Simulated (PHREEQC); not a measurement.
0.13 mol of Quartz (SiO2) reacts with 1 kg of water at 25 °C by the database's rate law, with 0.4 m² per mol, salt factor 1. O2 is buffered at 0.21 atm. CO2 from the air is kept out. No other solid was allowed to form.

The numbers come from PHREEQC with the ion-association model, phreeqc.dat.

```tsv
time (s)	dissolved Si (mol/kgw)	SI of Quartz
5000	5.28e-12	-7.30
12600	1.33e-11	-6.90
31500	3.33e-11	-6.50
79200	8.37e-11	-6.10
199000	2.10e-10	-5.70
315000	3.33e-10	-5.50
792000	8.37e-10	-5.10
1990000	2.10e-9	-4.70
5000000	5.28e-9	-4.30
```
